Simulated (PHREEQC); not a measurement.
Solution (29 °C): 0.0072 mol/kgw Na2HAsO4, 0.073 mol/kgw Na2CO3, 8.7e-05 mol/kgw NaBF4 and 0.0042 mol/kgw HNO3. Closed to the air; pH follows from the charge balance.

The numbers come from PHREEQC with the ion-association model, wateq4f.dat.

| quantity | before | after |
|---|---|---|
| pH | 10.60 | 10.30 |
| ionic strength (mol/kgw) | 0.174 | 0.00206 |
| Na+ (mol/kgw) | 0.129 | 0.00159 |
| CO3-2 (mol/kgw) | 0.0339 | 0.000387 |
| NaCO3- (mol/kgw) | 0.0317 | 1.15e-5 |
| HCO3- (mol/kgw) | 0.00713 | 0.000331 |
| SI of Nahcolite (NaHCO3) | -2.77 | -5.81 |
| SI of Natron (Na2CO3:10H2O) | -2.85 | -7.98 |

### Question
Which change was made?
A) NaBF4 from 8.7e-05 to 9.57e-05 mol/kgw
B) temperature from 29 to 5 °C
C) temperature from 29 to 45 °C
D) diluted 100-fold with water
E) HNO3 left out

### Answer
D, diluted 100-fold with water

This is a speciation only: nothing precipitates in the calculation. Real BF4- forms and hydrolyses slowly; the run takes it at equilibrium.
